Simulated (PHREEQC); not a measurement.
0.05 mol of Fluorapatite (Ca5(PO4)3F) is brought to equilibrium with 1 kg of water holding 0.1 mol/kgw NaCl, at 25 °C, the pH being set by adding NaOH or HCl. O2 is buffered at 0.21 atm. CO2 from the air is kept out. Only these solids could form: Fluorapatite, Fluorite, Portlandite, Hydroxyapatite.

All values are PHREEQC results (ion-association model, wateq4f.dat), not measurements.

Predict dissolved Ca (mol/kgw) at pH = 6.2, 7.4, 10.6, 11.8.


```
pH    dissolved Ca (mol/kgw)
----  ----------------------
6.2                 0.000596
7.4                 0.000145
10.6                 6.45e-6
11.8                 2.33e-6
```

H3PO4, which wateq4f.dat lacks, is added to it with the constant of phreeqc.dat.
